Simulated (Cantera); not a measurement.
# Titanium nitride, carbide and oxide coatings: Ti + H₂O + N₂

A closed system holds: 1 mol Ti, 0.91 mol H₂O, 70 mol N₂, at 2048 K.

Method: chemical equilibrium by Gibbs-energy minimisation in Cantera with the NASA 1993 tables (ideal gas, pure condensed phases). Candidate condensed phases: H₂O, Ti, TiN, TiO, TiO₂, Ti₂O₃, Ti₃O₅, Ti₄O₇; 27 gas species. Mutual solubility and eutectic melting of coexisting phases are not modelled. TiN, TiO: taken at fixed stoichiometry. Condensed phases not in the tables: solid solutions among these carbides, nitrides and lower oxides. Rates play no part.

At 10.0 Pa nothing is condensed. At 46.0 Pa the condensed part is TiN(s) + TiO(l). From 220 Pa to 100000 Pa the condensed part is TiN(s) + Ti₂O₃(s). The main Ti-bearing gas is TiO throughout.

```tsv
P (Pa)	x N₂	x H	x H₂	x TiO	n TiN(s)	n TiO(l)	n Ti₂O₃(s)
10	0.966	0.0155	0.00480	0.0122	0	0	0
46	0.979	0.00937	0.00805	0.00324	0.0651	0.672	0
220	0.984	0.00487	0.0104	0.000648	0.376	0	0.287
1000	0.986	0.00242	0.0116	0.000111	0.391	0	0.300
4600	0.987	0.00116	0.0123	1.86e-5	0.394	0	0.302
22000	0.987	0.000535	0.0126	3.00e-6	0.395	0	0.303
100000	0.987	0.000252	0.0127	5.13e-7	0.395	0	0.302
```
x: gas mole fraction; n: condensed amount in mol.
